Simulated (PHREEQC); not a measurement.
Part of a PHREEQC output (ion-association model, phreeqc.dat) (species under 1e-09 mol/kgw left out):

```
Initial solution 1.

-----------------------------Solution composition------------------------------

	Elements           Molality       Moles

	B                 6.000e-03   6.000e-03
	Cu(2)             4.800e-02   4.800e-02
	S(6)              6.350e-02   6.350e-02

----------------------------Description of solution----------------------------

                                       pH  =   1.897      Charge balance
                                       pe  =   4.000
    Specific Conductance (µS/cm,  25°C)  = 10173
                        Density (g/cm³)  =   1.00572
                               Volume (L)  =   1.00381
                        Activity of water  =   0.998
                 Ionic strength (mol/kgw)  =   1.277e-01
                       Mass of water (kg)  =   1.000e+00
                 Total alkalinity (eq/kg)  =  -3.100e-02
                       Temperature (°C)  =  25.00
                  Electrical balance (eq)  =   6.525e-10
 Percent error, 100*(Cat-|An|)/(Cat+|An|)  =   0.00
                               Iterations  =   8
                                  Total H  = 1.110614e+02
                                  Total O  = 5.577822e+01

----------------------------Distribution of species----------------------------

                                               Log       Log       Log    mole V
   Species          Molality    Activity  Molality  Activity     Gamma  cm³/mol

   H+              1.554e-02   1.267e-02    -1.808    -1.897    -0.089      0.00
   H2O             5.551e+01   9.981e-01     1.744    -0.001     0.000     18.07
B             6.000e-03
   H3BO3           6.000e-03   6.179e-03    -2.222    -2.209     0.013     39.23
Cu(2)         4.800e-02
   Cu+2            2.802e-02   1.046e-02    -1.553    -1.980    -0.428    -25.89
   CuSO4           1.998e-02   2.058e-02    -1.699    -1.687     0.013     13.09
   CuOH+           1.096e-08   8.241e-09    -7.960    -8.084    -0.124     (0)
S(6)          6.350e-02
   SO4-2           2.806e-02   9.631e-03    -1.552    -2.016    -0.464     15.74
   CuSO4           1.998e-02   2.058e-02    -1.699    -1.687     0.013     13.09
   HSO4-           1.546e-02   1.187e-02    -1.811    -1.926    -0.115     40.57

------------------------------Saturation indices-------------------------------

  Phase               SI** log IAP   log K(298 K,   1 atm)

  H2(g)           -11.84    -14.94   -3.10  H2
  H2O(g)           -1.50     -0.00    1.50  H2O
  O2(g)           -59.60    -62.49   -2.89  O2

**For a gas, SI = log10(fugacity). Fugacity = pressure * phi / 1 atm.
  For ideal gases, phi = 1.
```

Q: What share of the Cu does its main species hold, and what mean charge does dissolved Cu carry?

A: Cu+2 holds 58 % of the Cu; over all its species the charge per Cu is 1.17.

This is a speciation only: nothing precipitates in the calculation. Rows of some solids may be left out of the saturation table. The pe isn't typed and stays at its default of 4, so the indices of metals, sulfur and redox gases mean little.
